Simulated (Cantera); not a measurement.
**Adiabatic ignition**

An adiabatic, constant-volume homogeneous reactor starts with 2.26 % C₂H₄, 20.5 % O₂, 77.2 % N₂, equivalence ratio 0.33, at 1625 K and 8250 Torr.

Computed with Cantera and GRI-Mech 3.0 (53 species, 325 reactions). GRI-Mech 3.0 was tuned for natural gas; its chemistry of ethylene as a main component is partial and can be far from experiment.

```csv
t (s),T (K),P (bar),x C₂H₄,x O₂,x CH₄,x C₂H,x CH₃,x CH₂CO,x CO
1.00e-6,1625,11.0,0.0226,0.205,8.66e-9,<1e-12,6.09e-7,7.15e-7,8.48e-7
2.36e-6,1626,11.0,0.0222,0.205,2.79e-6,5.98e-10,9.81e-5,0.000130,0.000159
5.58e-6,2292,15.8,<1e-12,0.141,6.75e-11,<1e-12,4.86e-10,4.60e-8,0.0231
1.32e-5,2540,17.3,<1e-12,0.136,<1e-12,<1e-12,<1e-12,<1e-12,0.00355
3.12e-5,2569,17.4,<1e-12,0.136,<1e-12,<1e-12,<1e-12,<1e-12,0.00153
7.37e-5,2569,17.4,<1e-12,0.135,<1e-12,<1e-12,<1e-12,<1e-12,0.00150
0.000174,2566,17.4,<1e-12,0.135,<1e-12,<1e-12,<1e-12,<1e-12,0.00148
0.000411,2561,17.4,<1e-12,0.134,<1e-12,<1e-12,<1e-12,<1e-12,0.00145
0.000972,2551,17.3,<1e-12,0.132,<1e-12,<1e-12,<1e-12,<1e-12,0.00139
0.00230,2537,17.2,<1e-12,0.129,<1e-12,<1e-12,<1e-12,<1e-12,0.00132
0.00543,2527,17.2,<1e-12,0.127,<1e-12,<1e-12,<1e-12,<1e-12,0.00127
0.0128,2525,17.1,<1e-12,0.127,<1e-12,<1e-12,<1e-12,<1e-12,0.00126
0.0303,2525,17.1,<1e-12,0.127,<1e-12,<1e-12,<1e-12,<1e-12,0.00126
0.0716,2525,17.1,<1e-12,0.127,<1e-12,<1e-12,<1e-12,<1e-12,0.00126
0.169,2525,17.1,<1e-12,0.127,<1e-12,<1e-12,<1e-12,<1e-12,0.00126
0.400,2525,17.1,<1e-12,0.127,<1e-12,<1e-12,<1e-12,<1e-12,0.00126
```
x: mole fraction; the columns are a selection and need not sum to one.

```json
{
 "time_of_steepest_temperature_rise": "3.90 µs",
 "temperature at 0.400 s": "2525 K",
 "equilibrium_temperature": "2525 K",
 "x(C₂H₄) at 0.400 s": "<1e-12 (gas-phase equilibrium <1e-12)",
 "x(O₂) at 0.400 s": "0.127 (gas-phase equilibrium 0.127)",
 "x(CH₄) at 0.400 s": "<1e-12 (gas-phase equilibrium <1e-12)"
}
```
